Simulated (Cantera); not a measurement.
Feed: 1 mol SiC, 0.35 mol H2O, 2.2 mol H2.

Equilibrium computed with Cantera from the NASA thermochemical tables; the gas is ideal and each condensed phase is pure. Candidate condensed phases: C, C6H6, C7H8, C8H18, H2O, Si, SiC, SiO2; 123 gas species. Mutual solubility and eutectic melting of coexisting phases are not modelled. The tables hold silica as quartz up to 1696 K and as liquid above; real silica turns to tridymite and cristobalite and melts near 1996 K. Gases not in the tables: Si(OH)4. The numbers say what is thermodynamically allowed, not how fast it happens.

Stable condensed phases, one row left out:

```
T in K \ P in Pa
            0.10    0.75     5.6      42     320    2400   18000  130000 1000000
   1998        A       A       B       B       B       B       B       B       C
   1798        B       B       B       B       B       B       B       C       C
   1698        B       B       B       B       B       B       C       C       D
   1598        B       B       B       B       B       C       C       C       D
   1498        B       B       B       B       B       C       C       D       D
   1398        B       B       B       B       C       C       D       D       D
   1298        B       B       C       C       C       D       D       D       D
   1198        B       C       C       C       D       D       D       D       C
   1098        C       C       C       D       D       D       D       D       C
    998        C       D       D       D       D       D       D       C       C
```

A: C; B: SiC; C: SiC + SiO2; D: C + SiC + SiO2.

Give the row for 1898 K.

0.10: C; 0.75: SiC; 5.6: SiC; 42: SiC; 320: SiC; 2400: SiC; 18000: SiC; 130000: SiC; 1000000: SiC + SiO2.
